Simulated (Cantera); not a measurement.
Source: NASA polynomial tables (part measured, part estimated), evaluated in Cantera. Values are per mole of reaction as written; species without (g) are pure solids or liquids, kept so even where they would boil at 1 bar.

**Question.** Between 575 and 675 K, where is each reaction favourable under standard conditions?
- NH₄Cl ⇌ N(g) + HCl(g) + 3 H(g)

**Answer.** 
- NH₄Cl ⇌ N(g) + HCl(g) + 3 H(g): ΔG° is 1009 kJ at 575 K and 950 kJ at 675 K; it stays positive (K < 1). ΔH° is 1350 kJ and ΔS° 593 J/K at 675 K.
